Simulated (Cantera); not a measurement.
## Ignition delay

Mixture: C2H4 : O2 : N2 = 1 : 1.67 : 6.27 (molar parts), at 0.600 bar, adiabatic and at constant pressure. Ignition delay is the time to a rise of 400 K.

Model: GRI-Mech 3.0 (53 species, 325 reactions), integrated in Cantera. GRI-Mech 3.0 was tuned for natural gas; its chemistry of ethylene as a main component is partial and can be far from experiment. Where the delays flatten at high temperature, the 400 K rule measures the pace of heat release, not the induction time.

```
T0 (K)  delay (ms)
------  ----------
1250         0.238
1325         0.116
1400        0.0713
1475        0.0493
1550        0.0365
1625        0.0283
1700        0.0226
1775        0.0185
1850        0.0155
```

The apparent activation energy between 1700 and 1850 K is 66 kJ/mol.
